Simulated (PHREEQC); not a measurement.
Predominance of Fe at 25 °C: total Fe 3e-05 mol/kgw, Cl 0.00026, in an inert sodium salt; pH is set by adding NaOH or an inert acid, and the ionic strength runs from 0.011 to 0.14 mol/kgw over the map. No CO2 enters from the air. The second axis is log10 of total F in mol/kgw; Fe is present as Fe(3), under 0.21 atm of O2. Only these solids could form: Hematite.  Each point names the form that holds most of the Fe.

Computed with PHREEQC (ion-association model, wateq4f.dat).

```
log total F | pH from 1 to 9 in steps of 0.67
  -2.6 | c d a a a a a a a a a a a
 -3.02 | c a a a a a a a a a a a a
 -3.43 | c a a a a a a a a a a a a
 -3.85 | b a a a a a a a a a a a a
 -4.27 | b a a a a a a a a a a a a
 -4.68 | b a a a a a a a a a a a a
  -5.1 | b a a a a a a a a a a a a
 -5.52 | b a a a a a a a a a a a a
 -5.93 | b a a a a a a a a a a a a
 -6.35 | b a a a a a a a a a a a a
 -6.77 | b a a a a a a a a a a a a
 -7.18 | b a a a a a a a a a a a a
  -7.6 | b a a a a a a a a a a a a
```

Key: a = Hematite (solid), b = Fe+3, c = FeF+2, d = FeF2+.

Phases and species missing from the database can't appear, and slow reactions may keep a real system off this map. Fluoro complexes past AlF4- and FeF3 are missing from the database.
